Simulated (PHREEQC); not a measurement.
Part of a PHREEQC output (ion-association model, phreeqc.dat) (species under 1e-09 mol/kgw left out):

```
Initial solution 1.

-----------------------------Solution composition------------------------------

	Elements           Molality       Moles

	Ca                2.900e-03   2.900e-03
	Cl                7.700e-04   7.700e-04
	K                 7.700e-04   7.700e-04
	Na                7.600e-02   7.600e-02
	S(6)              4.090e-02   4.090e-02

----------------------------Description of solution----------------------------

                                       pH  =   7.158      Charge balance
                                       pe  =   4.000
    Specific Conductance (µS/cm,  25°C)  = 7112
                        Density (g/cm³)  =   1.00232
                               Volume (L)  =   1.00352
                        Activity of water  =   0.998
                 Ionic strength (mol/kgw)  =   1.120e-01
                       Mass of water (kg)  =   1.000e+00
                 Total alkalinity (eq/kg)  =   3.023e-18
                       Temperature (°C)  =  25.00
                  Electrical balance (eq)  =   5.135e-16
 Percent error, 100*(Cat-|An|)/(Cat+|An|)  =   0.00
                               Iterations  =   5
                                  Total H  = 1.110124e+02
                                  Total O  = 5.566982e+01

----------------------------Distribution of species----------------------------

                                               Log       Log       Log    mole V
   Species          Molality    Activity  Molality  Activity     Gamma  cm³/mol

   OH-             1.932e-07   1.454e-07    -6.714    -6.837    -0.123     -3.70
   H+              8.464e-08   6.946e-08    -7.072    -7.158    -0.086      0.00
   H2O             5.551e+01   9.980e-01     1.744    -0.001     0.000     18.07
Ca            2.900e-03
   Ca+2            1.590e-03   6.014e-04    -2.799    -3.221    -0.422    -17.40
   CaSO4           1.310e-03   1.345e-03    -2.883    -2.871     0.011      7.50
   CaOH+           1.851e-09   1.434e-09    -8.733    -8.843    -0.111     (0)
Cl            7.700e-04
   Cl-             7.700e-04   5.840e-04    -3.114    -3.234    -0.120     18.36
K             7.700e-04
   K+              7.094e-04   5.362e-04    -3.149    -3.271    -0.122      9.25
   KSO4-           6.062e-05   4.737e-05    -4.217    -4.325    -0.107     34.39
Na            7.600e-02
   Na+             7.151e-02   5.568e-02    -1.146    -1.254    -0.109     -1.07
   NaSO4-          4.490e-03   3.509e-03    -2.348    -2.455    -0.107     16.48
S(6)          4.090e-02
   SO4-2           3.504e-02   1.257e-02    -1.455    -1.901    -0.445     15.66
   NaSO4-          4.490e-03   3.509e-03    -2.348    -2.455    -0.107     16.48
   CaSO4           1.310e-03   1.345e-03    -2.883    -2.871     0.011      7.50
   KSO4-           6.062e-05   4.737e-05    -4.217    -4.325    -0.107     34.39
   HSO4-           1.096e-07   8.491e-08    -6.960    -7.071    -0.111     40.55

------------------------------Saturation indices-------------------------------

  Phase               SI** log IAP   log K(298 K,   1 atm)

  Gypsum           -0.54     -5.12   -4.58  CaSO4:2H2O
  H2(g)           -22.37    -25.47   -3.10  H2
  H2O(g)           -1.50     -0.00    1.50  H2O
  Halite           -6.06     -4.49    1.57  NaCl
  O2(g)           -38.56    -41.45   -2.89  O2
  Sylvite          -7.40     -6.50    0.90  KCl

**For a gas, SI = log10(fugacity). Fugacity = pressure * phi / 1 atm.
  For ideal gases, phi = 1.
```

**Question.** What share of the Ca does its main species hold, and what mean charge does dissolved Ca carry?

**Answer.** Ca+2 holds 55 % of the Ca; over all its species the charge per Ca is 1.10.

Precipitation was switched off in this run. Complexes and solids missing from the database can't appear. Rows of some solids may be left out of the saturation table. The pe isn't typed and stays at its default of 4, so the indices of metals, sulfur and redox gases mean little.
